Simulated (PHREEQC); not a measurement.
0.019 g of hydrous ferric oxide (600 m²/g; 0.2 weak and 0.005 strong sites per Fe, Dzombak-Morel constants, diffuse double layer) in 1 kg of water with 0.05 mol/kgw of an inert sodium salt and 6.8e-08 mol NaH2PO4, 3.3e-05 mol PbCl2 and 2.1e-05 mol CuCl2, at 25 °C; the pH is set by adding NaOH or the inert anion's acid. O2 is buffered at 0.21 atm. The system is closed to CO2. Nothing may precipitate in this run.

The numbers come from PHREEQC with the ion-association model, wateq4f.dat.

```tsv
pH	P sorbed (%)	Pb sorbed (%)	Cu sorbed (%)	surface charge σ (C/m²)	surface potential ψ (mV)
4	100.0	2.3	0.1	0.294	160
4.5	100.0	3.2	0.3	0.240	149
5	100.0	4.1	2.0	0.184	136
5.5	100.0	8.6	11.2	0.142	123
6	100.0	20.3	31.1	0.128	118
6.5	100.0	32.9	46.4	0.131	118
7	100.0	45.3	46.6	0.126	117
7.5	100.0	60.9	27.4	0.109	109
8	99.8	71.9	9.8	0.089	99
8.5	99.3	75.0	2.8	0.071	88
9	96.7	74.0	0.9	0.053	75
9.5	83.5	71.7	0.4	0.036	57
10	41.1	68.9	0.2	0.019	35
```

Along this series the solution becomes supersaturated in solids that the run did not let form, among them Cu(OH)2, Clpyromorphite, Hxypyromorphite. Species that the database lacks are ignored. H3PO4, which wateq4f.dat lacks, is added to it with the constant of phreeqc.dat. The database has no phosphate complexes of Pb, Cu. The database's constant for dissolved Cu(OH)2 is higher than later reviews accept.
